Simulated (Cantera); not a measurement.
# Counterflow diffusion flame

A counterflow diffusion flame at 89000 Pa, nozzles 20 mm apart: fuel side C2H4 = 1 (molar parts) at 373 K, oxidiser side O2 : N2 = 0.18 : 0.82 (molar parts) at 598 K, fuel mass flux 1.1 times the oxidiser's; mixture-averaged transport, no radiation.

Cantera simulation using GRI-Mech 3.0 (53 species, 325 reactions); the numbers are that mechanism's predictions, not measurements. GRI-Mech 3.0 was tuned for natural gas; its chemistry of ethylene as a main component is partial and can be far from experiment. GRI-Mech 3.0 has no aromatics or soot, which form on the fuel side of real flames. The maximum strain rate includes the flame's own expansion and is several times the mean.

```tsv
oxidiser flux (kg/m²/s)	max strain (1/s)	mean strain (1/s)	T max (K)	peak x OH	peak x H	peak x NO	peak x CO	peak x C2H2
0.22	215	36.4	2116	0.00704	0.00493	0.000339	0.0799	0.0787
0.33	312	54.6	2094	0.00697	0.00530	0.000317	0.0788	0.0775
0.49	449	81.1	2074	0.00691	0.00568	0.000293	0.0780	0.0765
0.72	640	119	2054	0.00680	0.00604	0.000266	0.0776	0.0753
1.1	944	182	2027	0.00658	0.00638	0.000229	0.0774	0.0734
1.6	1330	265	1999	0.00629	0.00661	0.000191	0.0779	0.0709
2.3	1840	381	1967	0.00591	0.00673	0.000152	0.0792	0.0676
3.4	2610	563	1926	0.00538	0.00670	0.000110	0.0822	0.0629
5.1	3740	844	1869	0.00461	0.00634	6.57e-5	0.0876	0.0555
```
x: mole fraction; the columns are a selection and need not sum to one.
